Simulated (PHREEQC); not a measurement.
Make-up at 20 °C: 11 mmol/kgw NiSO4, 0.55 mmol/kgw NaCl and 4.8 mmol/kgw NiCl2. Closed to the air; pH follows from the charge balance.

The numbers come from PHREEQC with the ion-association model, wateq4f.dat.

Give the saturation index SI = log(IAP/K) of Ni(OH)2 (Ni(OH)2), Morenosite (NiSO4:7H2O), before anything precipitates. Which could form?

Ni(OH)2 -0.31; Morenosite -2.30. All of them are undersaturated. (pH 6.18.)

A positive SI says that a solid can form, not how fast.
